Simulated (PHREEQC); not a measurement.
PHREEQC input (ion-association model, phreeqc.dat):

```
SOLUTION_MASTER_SPECIES
  Tma  Tma+  0  Tma  74.145  # tetramethylammonium, taken as a free cation
SOLUTION_SPECIES
  Tma+ = Tma+
    -log_k 0
    -gamma 4.0 0
SOLUTION 1
  temp 25
  units mol/kgw
  pH 7 charge
  F 0.069131
  Tma 3.1e-05
  Si 0.011
  N(-3) 0.022
END
```

Output (species under 1e-08 mol/kgw left out):

```
Initial solution 1.

-----------------------------Solution composition------------------------------

	Elements           Molality       Moles

	F                 6.913e-02   6.913e-02
	N(-3)             2.200e-02   2.200e-02
	Si                1.100e-02   1.100e-02
	Tma               3.100e-05   3.100e-05

----------------------------Description of solution----------------------------

                                       pH  =   2.934      Charge balance
                                       pe  =   4.000
    Specific Conductance (µS/cm,  25°C)  = 1953
                        Density (g/cm³)  =   0.99818
                               Volume (L)  =   1.00387
                        Activity of water  =   0.999
                 Ionic strength (mol/kgw)  =   3.417e-02
                       Mass of water (kg)  =   1.000e+00
                 Total alkalinity (eq/kg)  =  -4.710e-02
                       Temperature (°C)  =  25.00
                  Electrical balance (eq)  =   6.868e-12
 Percent error, 100*(Cat-|An|)/(Cat+|An|)  =   0.00
                               Iterations  =  13
                                  Total H  = 1.111051e+02
                                  Total O  = 5.550701e+01

----------------------------Distribution of species----------------------------

                                               Log       Log       Log    mole V
   Species          Molality    Activity  Molality  Activity     Gamma  cm³/mol

   H+              1.340e-03   1.165e-03    -2.873    -2.934    -0.061      0.00
   H2O             5.551e+01   9.993e-01     1.744    -0.000     0.000     18.07
F             6.913e-02
   SiF6-2          1.080e-02   5.548e-03    -1.967    -2.256    -0.289     43.15
   HF              2.539e-03   2.559e-03    -2.595    -2.592     0.003     12.50
   F-              1.753e-03   1.465e-03    -2.756    -2.834    -0.078     -1.17
   HF2-            1.708e-05   1.439e-05    -4.768    -4.842    -0.074     22.21
N(-3)         2.200e-02
   NH4+            2.200e-02   1.822e-02    -1.658    -1.739    -0.082     18.09
Si            1.100e-02
   SiF6-2          1.080e-02   5.548e-03    -1.967    -2.256    -0.289     43.15
   H4SiO4          1.992e-04   2.008e-04    -3.701    -3.697     0.003     52.08
Tma           3.100e-05
   Tma+            3.100e-05   2.603e-05    -4.509    -4.584    -0.076     (0)

------------------------------Saturation indices-------------------------------

  Phase               SI** log IAP   log K(298 K,   1 atm)

  Chalcedony       -0.15     -3.70   -3.55  SiO2
  H2(g)           -13.92    -17.02   -3.10  H2
  H2O(g)           -1.50     -0.00    1.50  H2O
  NH3(g)           -9.85     -8.05    1.80  NH3
  O2(g)           -55.45    -58.35   -2.89  O2
  Quartz            0.28     -3.70   -3.98  SiO2
  SiO2(a)          -0.98     -3.70   -2.71  SiO2

**For a gas, SI = log10(fugacity). Fugacity = pressure * phi / 1 atm.
  For ideal gases, phi = 1.
```

No solid was allowed to form. The solution is supersaturated, for example in Quartz (slow to form), so a real one may precipitate; this is no full list. Species that the database lacks are ignored. (CH3)4N+ isn't in the database: it is added as a free cation with an ion size of 4 Å. SiF6-2 is the database's only silicon fluoride. Rows of some solids may be left out of the saturation table. The pe isn't typed and stays at its default of 4, so the indices of metals, sulfur and redox gases mean little. The printed conductance leaves out ions that have no diffusion coefficient in the database.
